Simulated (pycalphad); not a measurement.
**Invariant reactions of Mg-Mn**

Source of the numbers: pycalphad with the COST 507 light-alloy database (1999); pressure 1 atm. No gas phase is included, though pure Mg would boil below 1377 °C. These are 1990s assessments: newer ones move some temperatures and phases. Diffusion is slow at the low end, where real alloys seldom reach equilibrium.

```
type                reaction on cooling  T (°C)  Mn in phase 1 (at.%)  Mn in phase 2 (at.%)  Mn in phase 3 (at.%)
----------  ---------------------------  ------  --------------------  --------------------  --------------------
metatectic     BCC_A2 → LIQUID + FCC_A1  1136.5                   5.7                 99.83                 99.85
peritectic    LIQUID + FCC_A1 → CUB_A13  1087.2                   4.9                 99.87                 99.88
peritectic  LIQUID + CUB_A13 → CBCC_A12   706.9                   1.2                 99.99                 99.99
peritectic   LIQUID + CBCC_A12 → HCP_A3   650.6                  0.88                  0.99                 99.99
```

Phases 1 to 3 are ordered by rising Mn content. The map covers 77 °C to 1377 °C; reactions that its mapper missed or could not classify are not listed.

FCC_A1 is fcc; BCC_A2 is bcc; HCP_A3 is hcp; CBCC_A12 is α-Mn; CUB_A13 is β-Mn.
